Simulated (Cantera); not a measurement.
An isothermal, constant-pressure homogeneous reactor starts with C2H4 : O2 : N2 = 0.005 : 0.0022 : 1 (molar parts), at 1200 K and 17.0 bar.

Model: GRI-Mech 3.0 (53 species, 325 reactions), integrated in Cantera. GRI-Mech 3.0 was tuned for natural gas; its chemistry of ethylene as a main component is partial and can be far from experiment. GRI-Mech 3.0 stops at C3 and has no aromatics, soot or wall deposition, so with more carbon than oxygen in the feed, carbon stays in small species such as C2H2 where larger ones or solid carbon would form. The pressure lies above the range GRI-Mech 3.0 was tuned for (to about 10 atm).

One state of this run: x C2H4 = 0.00328; x O2 = 0.000701; x CH2 = 8.90e-9; x N2O = 6.74e-9; x CH2O = 0.000104; x C2H = 1.11e-10. x: mole fraction; the columns are a selection and need not sum to one.

Problem. Which value of t (s) does it belong to?
A. 0.00205
B. 100
C. 0.000437
D. 0.978

Solution. A, 0.00205
